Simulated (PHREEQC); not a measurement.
Part of a PHREEQC output (ion-association model, wateq4f.dat) (species under 1e-09 mol/kgw left out):

```
Initial solution 1.

-----------------------------Solution composition------------------------------

	Elements           Molality       Moles

	Cl                8.920e-03   8.920e-03
	Fe(3)             8.400e-04   8.400e-04
	K                 6.400e-03   6.400e-03
	S(6)              7.300e-03   7.300e-03

----------------------------Description of solution----------------------------

                                       pH  =   1.974      Charge balance
                                       pe  =   4.000
                        Activity of water  =   0.999
                 Ionic strength (mol/kgw)  =   2.348e-02
                       Mass of water (kg)  =   1.000e+00
                 Total alkalinity (eq/kg)  =  -1.628e-02
                       Temperature (°C)  =  25.00
                  Electrical balance (eq)  =   6.545e-12
 Percent error, 100*(Cat-|An|)/(Cat+|An|)  =   0.00
                               Iterations  =  12
                                  Total H  = 1.110271e+02
                                  Total O  = 5.553544e+01

----------------------------Distribution of species----------------------------

                                               Log       Log       Log    mole V
   Species          Molality    Activity  Molality  Activity     Gamma  cm³/mol

   H+              1.201e-02   1.061e-02    -1.920    -1.974    -0.054      0.00
   H2O             5.551e+01   9.994e-01     1.744    -0.000     0.000     18.07
Cl            8.920e-03
   Cl-             8.910e-03   7.652e-03    -2.050    -2.116    -0.066     (0)
   FeCl+2          9.995e-06   5.624e-06    -5.000    -5.250    -0.250     (0)
   FeCl2+          2.228e-07   1.922e-07    -6.652    -6.716    -0.064     (0)
Fe(3)         8.400e-04
   FeSO4+          6.672e-04   5.779e-04    -3.176    -3.238    -0.062     (0)
   Fe+3            7.419e-05   2.434e-05    -4.130    -4.614    -0.484     (0)
   Fe(SO4)2-       3.174e-05   2.738e-05    -4.498    -4.563    -0.064     (0)
   FeHSO4+2        2.966e-05   1.642e-05    -4.528    -4.785    -0.257     (0)
   FeOH+2          2.630e-05   1.480e-05    -4.580    -4.830    -0.250     (0)
   FeCl+2          9.995e-06   5.624e-06    -5.000    -5.250    -0.250     (0)
   Fe(OH)2+        5.317e-07   4.615e-07    -6.274    -6.336    -0.061     (0)
   FeCl2+          2.228e-07   1.922e-07    -6.652    -6.716    -0.064     (0)
   Fe2(OH)2+4      6.271e-08   5.895e-09    -7.203    -8.230    -1.027     (0)
K             6.400e-03
   K+              6.305e-03   5.415e-03    -2.200    -2.266    -0.066     (0)
   KSO4-           9.492e-05   8.240e-05    -4.023    -4.084    -0.061     (0)
S(6)          7.300e-03
   SO4-2           3.857e-03   2.166e-03    -2.414    -2.664    -0.251     (0)
   HSO4-           2.587e-03   2.234e-03    -2.587    -2.651    -0.064     (0)
   FeSO4+          6.672e-04   5.779e-04    -3.176    -3.238    -0.062     (0)
   KSO4-           9.492e-05   8.240e-05    -4.023    -4.084    -0.061     (0)
   Fe(SO4)2-       3.174e-05   2.738e-05    -4.498    -4.563    -0.064     (0)
   FeHSO4+2        2.966e-05   1.642e-05    -4.528    -4.785    -0.257     (0)

------------------------------Saturation indices-------------------------------

  Phase               SI** log IAP   log K(298 K,   1 atm)

  Fe(OH)2.7Cl.3     3.12      0.08   -3.04  Fe(OH)2.7Cl0.3
  Fe(OH)3(a)       -3.58      1.31    4.89  Fe(OH)3
  Goethite          2.31      1.31   -1.00  FeOOH
  H2(g)           -11.95    -15.10   -3.15  H2
  H2O(g)           -1.51     -0.00    1.51  H2O
  Hematite          6.63      2.62   -4.01  Fe2O3
  Jarosite-K       -0.38     -9.59   -9.21  KFe3(SO4)2(OH)6
  JarositeH        -3.91     -9.30   -5.39  (H3O)Fe3(SO4)2(OH)6
  Maghemite        -3.77      2.62    6.39  Fe2O3
  O2(g)           -59.29    -62.18   -2.89  O2

**For a gas, SI = log10(fugacity). Fugacity = pressure * phi / 1 atm.
  For ideal gases, phi = 1.
```

Question: What share of the S does its main species hold, and what mean charge does dissolved S carry?

Answer: SO4-2 holds 53 % of the S; over all its species the charge per S is -1.33.

This is a speciation only: nothing precipitates in the calculation. The solution is supersaturated, for example in Hematite (slow to form), Goethite (slow to form), so a real one may precipitate; this is no full list. Rows of some solids may be left out of the saturation table. The pe isn't typed and stays at its default of 4, so the indices of metals, sulfur and redox gases mean little.
